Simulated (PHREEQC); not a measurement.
KOH is added in steps, without added water, to 1 kg of water holding 3.7 mmol/kgw SrCl2, 0.074 mmol/kgw NaF and 0.65 mmol/kgw MgSO4, at 25 °C. Oxygen is held at 0.21 atm. No CO2 enters from the air. No solid was allowed to form.

Base run: PHREEQC, ion-association model, wateq4f.dat. Each further column changes one thing. The table gives MgOH+ (mol/kgw).

| KOH added (mol) | base | Davies equation for every ion | all activity coefficients set to 1 | Debye-Hückel limiting law | metal-ligand complexes left out |
|---|---|---|---|---|---|
| 0 | 1.57e-8 | 1.56e-8 | 2.08e-8 | 1.49e-8 | 1.64e-8 |
| 8.125e-05 | 9.93e-6 | 9.82e-6 | 1.40e-5 | 9.24e-6 | 1.03e-5 |
| 0.0002437 | 2.90e-5 | 2.87e-5 | 4.05e-5 | 2.70e-5 | 2.99e-5 |
| 0.000325 | 3.81e-5 | 3.77e-5 | 5.31e-5 | 3.55e-5 | 3.93e-5 |
| 0.0004875 | 5.56e-5 | 5.50e-5 | 7.70e-5 | 5.19e-5 | 5.74e-5 |
| 0.0005688 | 6.40e-5 | 6.34e-5 | 8.83e-5 | 5.98e-5 | 6.61e-5 |
| 0.0007313 | 8.02e-5 | 7.94e-5 | 0.000110 | 7.49e-5 | 8.27e-5 |
| 0.0008125 | 8.79e-5 | 8.70e-5 | 0.000120 | 8.22e-5 | 9.06e-5 |
| 0.000975 | 0.000103 | 0.000102 | 0.000139 | 9.62e-5 | 0.000106 |
| 0.001056 | 0.000110 | 0.000109 | 0.000149 | 0.000103 | 0.000113 |
| 0.001219 | 0.000124 | 0.000123 | 0.000166 | 0.000116 | 0.000127 |
| 0.0013 | 0.000131 | 0.000129 | 0.000175 | 0.000122 | 0.000134 |

In at least one series the solution becomes supersaturated in solids that the run did not let form, among them Celestite, Brucite.
